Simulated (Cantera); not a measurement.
Cantera run:

```python
import numpy as np
import cantera as ct

gas_names = """
    N2 N2O NO VO2
""".split()
cond_names = """
    V2O3(s) V2O3(L) V(cr) V(L) VO(s) VO(L) VN(s)
""".split()


# ... load() reads the species with a 1 bar reference pressure and builds the phases ...
species = {s.name: s for s in load("nasa_gas.yaml", gas_names) + load("nasa_condensed.yaml", cond_names)}
# Each term lists the table entries of one substance; the one whose range holds T is used.
reactions = {
    '3 N2(g) + V2O3 = 2 V + 3 N2O(g)':
        [(-3, ['N2']), (-1, ['V2O3(s)', 'V2O3(L)']), (2, ['V(cr)', 'V(L)']), (3, ['N2O'])],
    'V2O3 + N2O(g) = 2 NO(g) + 2 VO':
        [(-1, ['V2O3(s)', 'V2O3(L)']), (-1, ['N2O']), (2, ['NO']), (2, ['VO(s)', 'VO(L)'])],
    '3 V2O3 + NO(g) = 5 VO2(g) + VN':
        [(-3, ['V2O3(s)', 'V2O3(L)']), (-1, ['NO']), (5, ['VO2']), (1, ['VN(s)'])],
}


def pick(names, T):
    return next(species[n] for n in names if species[n].thermo.min_temp <= T <= species[n].thermo.max_temp)


results = []
for label, terms in reactions.items():
    print(label)
    print("     T/K   dH/kJ  dS/(J/K)   dG/kJ   log10 K")
    for T in [1248, 1348, 1448, 1548, 1648, 1748, 1848, 1948, 2048, 2148]:
        used = [(nu, pick(names, T)) for nu, names in terms]
        dH = sum(nu * s.thermo.h(T) for nu, s in used) / 1e6
        dS = sum(nu * s.thermo.s(T) for nu, s in used) / 1e3
        dG = dH - T * dS / 1e3
        logK = -dG * 1e6 / (ct.gas_constant * T * np.log(10))
        results.append((label, T, dH, dS, dG, logK, [s.name for _, s in used]))
        print(f"{T:8g} {dH:8.1f} {dS:8.1f} {dG:8.1f} {logK:8.2f}")
```

It prints:

```
3 N2(g) + V2O3 = 2 V + 3 N2O(g)
     T/K   dH/kJ  dS/(J/K)   dG/kJ   log10 K
    1248   1449.1     19.8   1424.4   -59.62
    1348   1448.1     19.0   1422.5   -55.12
    1448   1447.1     18.3   1420.6   -51.25
    1548   1446.0     17.6   1418.8   -47.88
    1648   1444.9     16.9   1417.1   -44.92
    1748   1443.8     16.2   1415.5   -42.30
    1848   1442.6     15.6   1413.9   -39.96
    1948   1441.4     14.9   1412.4   -37.87
    2048   1440.2     14.3   1410.9   -35.98
    2148   1439.1     13.8   1409.5   -34.27
V2O3 + N2O(g) = 2 NO(g) + 2 VO
     T/K   dH/kJ  dS/(J/K)   dG/kJ   log10 K
    1248    452.4    176.8    231.8    -9.70
    1348    452.0    176.5    214.1    -8.30
    1448    451.6    176.2    196.5    -7.09
    1548    451.2    175.9    178.9    -6.04
    1648    450.8    175.7    161.3    -5.11
    1748    450.4    175.4    143.7    -4.29
    1848    449.9    175.2    126.2    -3.57
    1948    449.4    174.9    108.7    -2.91
    2048    448.8    174.6     91.2    -2.33
    2148    554.5    225.9     69.3    -1.69
3 V2O3 + NO(g) = 5 VO2(g) + VN
     T/K   dH/kJ  dS/(J/K)   dG/kJ   log10 K
    1248   2080.5    706.4   1199.0   -50.18
    1348   2067.0    695.9   1128.9   -43.74
    1448   2052.7    685.7   1059.8   -38.23
    1548   2037.7    675.7    991.8   -33.46
    1648   2021.8    665.7    924.7   -29.31
    1748   2005.1    655.9    858.6   -25.66
    1848   1987.6    646.2    793.5   -22.43
    1948   1969.2    636.5    729.4   -19.56
    2048   1949.9    626.8    666.2   -16.99
    2148   1929.7    617.2    604.0   -14.69
```

Cantera with NASA thermochemical tables; ideal gases at 1 bar, condensed phases pure. VN, VO: taken at fixed stoichiometry. Condensed species are held in their standard states even where they would react or evaporate.
